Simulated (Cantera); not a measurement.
An adiabatic, constant-pressure homogeneous reactor starts with CH₄ : O₂ : N₂ = 1 : 1.82 : 6.84 (molar parts), at 1450 K and 100000 Pa. Integrator tolerance rtol = 1e-08.

Model: GRI-Mech 3.0 (53 species, 325 reactions), integrated in Cantera.

Task: What does this change do: N2 6.84 to 13 parts?

Result: 
| quantity | before | after |
|---|---|---|
| time of steepest temperature rise | 2.07 ms | 3.70 ms |
| temperature at 0.400 s | 2733 K | 2467 K |
| equilibrium temperature | 2733 K | 2467 K |
| x(CH₄) at 0.400 s | <1e-12 (gas-phase equilibrium <1e-12) | <1e-12 (gas-phase equilibrium <1e-12) |
| x(O₂) at 0.400 s | 0.0119 (gas-phase equilibrium 0.0119) | 0.00296 (gas-phase equilibrium 0.00296) |
| x(H₂O₂) at 0.400 s | 1.93e-7 (gas-phase equilibrium 1.93e-7) | 3.93e-8 (gas-phase equilibrium 3.93e-8) |
| x(CH₂O) at 0.400 s | 4.93e-10 (gas-phase equilibrium 4.93e-10) | 9.27e-11 (gas-phase equilibrium 9.27e-11) |
| x(CO₂) at 0.400 s | 0.0479 (gas-phase equilibrium 0.0479) | 0.0395 (gas-phase equilibrium 0.0395) |
| x(C₂H₆) at 0.400 s | <1e-12 (gas-phase equilibrium <1e-12) | <1e-12 (gas-phase equilibrium <1e-12) |
